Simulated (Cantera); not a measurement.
Mixture: 2.29 % C2H4, 15.3 % O2, 82.4 % N2, at 1300000 Pa, adiabatic and at constant volume. Ignition delay is the time to a rise of 400 K.

Cantera simulation using GRI-Mech 3.0 (53 species, 325 reactions); the numbers are that mechanism's predictions, not measurements. GRI-Mech 3.0 was tuned for natural gas; its chemistry of ethylene as a main component is partial and can be far from experiment. The pressure lies above the range GRI-Mech 3.0 was tuned for (to about 10 atm).

### Question
Predict: delay at 1100 K; delay at 1200 K; delay at 1300 K; delay at 1400 K; delay at 1500 K; delay at 1600 K; apparent activation energy between 1400 and 1600 K.

### Answer
- delay at 1100 K = 14.2 ms
- delay at 1200 K = 1.31 ms
- delay at 1300 K = 0.143 ms
- delay at 1400 K = 22.1 µs
- delay at 1500 K = 7.74 µs
- delay at 1600 K = 4.19 µs
- apparent activation energy between 1400 and 1600 K = 150 kJ/mol
